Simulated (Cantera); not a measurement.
Input: 1 mol C2F6, at 10.0 mbar.

These are equilibrium values from Cantera (NASA tables, ideal gas, pure condensed phases), not measurements of a reactor. Candidate condensed phases: C; 13 gas species. The feed counts by its element totals alone. The tables' values for C2F4 are old estimates; treat these amounts as uncertain. Gases not in the tables: C2F6 and larger saturated fluorocarbons. Equilibrium is a limit: real reactors are often held back by kinetics, nucleation or transport.

### Question
At 2250 K, list the 6 most abundant gas species with their mole fractions, and the condensed phases.

### Answer
CF2 0.408, CF4 0.343, F 0.227, CF3 0.0184, CF 0.00314, C2F2 1.35e-5. Condensed: C(graphite).
